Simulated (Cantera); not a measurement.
## Adiabatic ignition

An adiabatic, constant-pressure homogeneous reactor starts with C2H4 : O2 : N2 = 1 : 4 : 15 (molar parts), at 1623 K and 1000000 Pa.

Computed with Cantera and GRI-Mech 3.0 (53 species, 325 reactions). GRI-Mech 3.0 was tuned for natural gas; its chemistry of ethylene as a main component is partial and can be far from experiment.

```json
[
 {"t (s)": "8.00e-6", "T (K)": "2799", "x C2H4": "<1e-12", "x O2": "0.0594", "x CH3": "<1e-12", "x CH2O": "6.07e-10", "x H": "0.00479", "x CH2CO": "<1e-12"},
 {"t (s)": "1.82e-5", "T (K)": "2919", "x C2H4": "<1e-12", "x O2": "0.0558", "x CH3": "<1e-12", "x CH2O": "4.08e-10", "x H": "0.00262", "x CH2CO": "<1e-12"},
 {"t (s)": "4.14e-5", "T (K)": "2924", "x C2H4": "<1e-12", "x O2": "0.0545", "x CH3": "<1e-12", "x CH2O": "3.97e-10", "x H": "0.00249", "x CH2CO": "<1e-12"},
 {"t (s)": "9.43e-5", "T (K)": "2918", "x C2H4": "<1e-12", "x O2": "0.0524", "x CH3": "<1e-12", "x CH2O": "3.95e-10", "x H": "0.00245", "x CH2CO": "<1e-12"},
 {"t (s)": "0.000215", "T (K)": "2910", "x C2H4": "<1e-12", "x O2": "0.0497", "x CH3": "<1e-12", "x CH2O": "3.94e-10", "x H": "0.00238", "x CH2CO": "<1e-12"},
 {"t (s)": "0.000488", "T (K)": "2904", "x C2H4": "<1e-12", "x O2": "0.0478", "x CH3": "<1e-12", "x CH2O": "3.94e-10", "x H": "0.00234", "x CH2CO": "<1e-12"},
 {"t (s)": "0.00111", "T (K)": "2903", "x C2H4": "<1e-12", "x O2": "0.0474", "x CH3": "<1e-12", "x CH2O": "3.94e-10", "x H": "0.00233", "x CH2CO": "<1e-12"},
 {"t (s)": "0.00253", "T (K)": "2903", "x C2H4": "<1e-12", "x O2": "0.0474", "x CH3": "<1e-12", "x CH2O": "3.94e-10", "x H": "0.00233", "x CH2CO": "<1e-12"},
 {"t (s)": "0.00576", "T (K)": "2903", "x C2H4": "<1e-12", "x O2": "0.0474", "x CH3": "<1e-12", "x CH2O": "3.94e-10", "x H": "0.00233", "x CH2CO": "<1e-12"},
 {"t (s)": "0.0131", "T (K)": "2903", "x C2H4": "<1e-12", "x O2": "0.0474", "x CH3": "<1e-12", "x CH2O": "3.94e-10", "x H": "0.00233", "x CH2CO": "<1e-12"},
 {"t (s)": "0.0298", "T (K)": "2903", "x C2H4": "<1e-12", "x O2": "0.0474", "x CH3": "<1e-12", "x CH2O": "3.94e-10", "x H": "0.00233", "x CH2CO": "<1e-12"},
 {"t (s)": "0.0679", "T (K)": "2903", "x C2H4": "<1e-12", "x O2": "0.0474", "x CH3": "<1e-12", "x CH2O": "3.94e-10", "x H": "0.00233", "x CH2CO": "<1e-12"},
 {"t (s)": "0.154", "T (K)": "2903", "x C2H4": "<1e-12", "x O2": "0.0474", "x CH3": "<1e-12", "x CH2O": "3.94e-10", "x H": "0.00233", "x CH2CO": "<1e-12"},
 {"t (s)": "0.352", "T (K)": "2903", "x C2H4": "<1e-12", "x O2": "0.0474", "x CH3": "<1e-12", "x CH2O": "3.94e-10", "x H": "0.00233", "x CH2CO": "<1e-12"},
 {"t (s)": "0.800", "T (K)": "2903", "x C2H4": "<1e-12", "x O2": "0.0474", "x CH3": "<1e-12", "x CH2O": "3.94e-10", "x H": "0.00233", "x CH2CO": "<1e-12"}
]
```
x: mole fraction; the columns are a selection and need not sum to one.

```json
{
 "time_of_steepest_temperature_rise": "3.25 µs",
 "temperature at 0.800 s": "2903 K",
 "equilibrium_temperature": "2903 K",
 "x(C2H4) at 0.800 s": "<1e-12 (gas-phase equilibrium <1e-12)",
 "x(O2) at 0.800 s": "0.0474 (gas-phase equilibrium 0.0474)",
 "x(CH3) at 0.800 s": "<1e-12 (gas-phase equilibrium <1e-12)"
}
```
